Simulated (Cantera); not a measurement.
Cantera run, input and output.

```python
import numpy as np
import cantera as ct

gas = ct.Solution("gri30.yaml")
gas.TPX = 623, 1000000, {'C2H6': 1, 'O2': 2.69, 'N2': 7.81}
flame = ct.FreeFlame(gas, width=0.008)
flame.set_refine_criteria(ratio=3, slope=0.08, curve=0.16)
flame.transport_model = "mixture-averaged"
flame.solve(loglevel=0, auto=True)
z, T = flame.grid, flame.T
thick = (T[-1] - T[0]) / np.gradient(T, z).max()
show = ['C2H6', 'O2', 'H2O', 'CH3', 'NO', 'CH4']
print(f"laminar burning velocity  {flame.velocity[0] * 100:.3f} cm/s")
print(f"burnt temperature         {T[-1]:.1f} K")
print(f"thermal thickness         {thick * 1e3:.4f} mm")
print(f"grid points               {len(z)}")
z0 = z[flame.heat_release_rate.argmax()]
print(f"{'z/mm':>9s}{'T/K':>9s}{'u/(m/s)':>9s}" + "".join(f"{s:>11s}" for s in show))
rows = []
for k in (-3, -2, -1.5, -1, -0.5, -0.25, 0, 0.25, 0.5, 1, 2, 4, 8):
    zz = z0 + k * thick
    rows.append([k * thick, np.interp(zz, z, T), np.interp(zz, z, flame.velocity),
                 *(np.interp(zz, z, flame.X[gas.species_index(s)]) for s in show)])
    print(f"{rows[-1][0] * 1e3:9.3f}{rows[-1][1]:9.1f}{rows[-1][2]:9.3f}" + "".join(f"{x:11.3e}" for x in rows[-1][3:]))
```

Output:

```
laminar burning velocity  115.179 cm/s
burnt temperature         2571.8 K
thermal thickness         0.0340 mm
grid points               158
     z/mm      T/K  u/(m/s)       C2H6         O2        H2O        CH3         NO        CH4
   -0.102    623.3    1.155  8.673e-02  2.333e-01  9.004e-05  8.283e-11  9.125e-10  2.420e-06
   -0.068    625.7    1.164  8.635e-02  2.320e-01  6.967e-04  9.107e-10  9.646e-09  2.175e-05
   -0.051    637.7    1.194  8.564e-02  2.296e-01  2.994e-03  7.321e-09  5.671e-08  1.069e-04
   -0.034    721.0    1.369  8.214e-02  2.189e-01  1.515e-02  3.231e-07  5.148e-07  6.459e-04
   -0.017   1190.0    2.353  5.491e-02  1.652e-01  6.812e-02  2.386e-04  7.662e-06  3.679e-03
   -0.009   1651.8    3.374  2.077e-02  1.099e-01  1.151e-01  2.477e-03  2.115e-05  6.478e-03
    0.000   2074.6    4.344  1.264e-03  5.475e-02  1.564e-01  3.493e-03  4.316e-05  4.980e-03
    0.009   2303.6    4.846  8.560e-06  2.279e-02  1.772e-01  1.219e-03  7.783e-05  1.316e-03
    0.017   2393.2    5.022  1.021e-07  9.617e-03  1.841e-01  2.863e-04  1.143e-04  2.339e-04
    0.034   2454.3    5.123  1.177e-10  2.796e-03  1.865e-01  1.144e-05  1.572e-04  7.966e-06
    0.068   2503.7    5.206  4.230e-15  1.087e-03  1.880e-01  6.448e-08  1.833e-04  4.605e-08
    0.136   2542.4    5.276  6.422e-19  5.049e-04  1.907e-01  9.932e-11  1.980e-04  8.138e-11
    0.272   2564.6    5.315  8.044e-22  2.457e-04  1.925e-01  6.537e-12  2.101e-04  5.917e-12
```

Model: GRI-Mech 3.0 (53 species, 325 reactions), integrated in Cantera. Burning velocities carry a grid error of a few per cent, more on coarse grids.
